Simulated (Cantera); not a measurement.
Cantera run:

```python
import numpy as np
import cantera as ct

gas_names = [...]  # 91 gases of nasa_gas.yaml made of C, Cl, H
cond_names = """
    C(gr) C6H6(L) C7H8(L) C8H18(L),n-octa
""".split()


# ... load() reads the species with a 1 bar reference pressure and builds the phases ...
atoms = {
    'CCl4': {'C': 1, 'CL': 4},
    'H2': {'H': 2},
}
top_T = {'C(gr)': 4500}  # K; cautious upper limits of use, not melting points


# ... equilibrate(T, P, feed) seeds the gas with the atoms and calls Mixture.equilibrate('TP', solver="vcs", rtol=1e-11, max_steps=5000) ...
results = []
feed = {'CCl4': 1, 'H2': 0.23}  # mol
T = 2850  # K
P = 100000  # Pa
mix = equilibrate(T, P, feed)
results.append((T, P, feed, dict(zip(mix.species_names, mix.species_moles))))
x = sorted(zip(gas.X, gas.species_names), reverse=True)
print(f"T = {T:g} K  P = {P:g} Pa  gas = {mix.phase_moles(0):.4g} mol")
print("   x: " + "  ".join(f"{s} {v:.3e}" for v, s in x if v > 1e-05))
print("   condensed (mol): " + ("  ".join(f"{mix.phase(i).name} {mix.phase_moles(i):.4g}"
      for i in range(1, mix.n_phases) if mix.phase_moles(i) > 1e-12) or "none"))
```

It prints:

```
T = 2850 K  P = 100000 Pa  gas = 3.946 mol
   x: CL 8.688e-01  HCL 1.154e-01  CL2 1.417e-02  H 8.646e-04  C2CL2 4.026e-04  C2HCL 8.546e-05  H2 7.902e-05  CCL2 6.455e-05  C3 5.777e-05  CCL 2.818e-05  C 1.128e-05
   condensed (mol): C(gr) 0.9949
```

Cantera equilibrium calculation (NASA polynomials, part measured and part estimated; ideal gas, pure solids and liquids). The tables' values for CCl are old estimates; treat these amounts as uncertain.
